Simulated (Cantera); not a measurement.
**Ignition delay**

Mixture: C2H4 : O2 : N2 = 1 : 1.67 : 6.27 (molar parts), at 100000 Pa, adiabatic and at constant volume. Ignition delay is the time to a rise of 400 K.

Model: GRI-Mech 3.0 (53 species, 325 reactions), integrated in Cantera. GRI-Mech 3.0 was tuned for natural gas; its chemistry of ethylene as a main component is partial and can be far from experiment. Where the delays flatten at high temperature, the 400 K rule measures the pace of heat release, not the induction time.

| T0 (K) | delay (ms) |
|---|---|
| 1275 | 0.135 |
| 1350 | 0.0628 |
| 1425 | 0.0381 |
| 1500 | 0.0261 |
| 1575 | 0.0192 |
| 1650 | 0.0148 |
| 1725 | 0.0118 |
| 1800 | 0.00967 |
| 1875 | 0.00805 |

The apparent activation energy between 1725 and 1875 K is 69 kJ/mol.
